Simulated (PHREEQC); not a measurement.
A solution holds 0.1 mol/kgw MgSO4 and 0.082 mol/kgw NaHCO3, at 20 °C. Closed to the air; pH follows from the charge balance.

Model: ion-association model, wateq4f.dat, run in PHREEQC.

Question: Give the saturation index SI = log(IAP/K) of Epsomite (MgSO4:7H2O), Natron (Na2CO3:10H2O), Brucite (Mg(OH)2), Nahcolite (NaHCO3), Magnesite (MgCO3), before anything precipitates. Which could form?

Answer: Epsomite -1.52; Natron -4.99; Brucite -3.51; Nahcolite -1.99; Magnesite +2.18. Supersaturated: Magnesite. (pH 7.75.)

A positive SI says that a solid can form, not how fast.
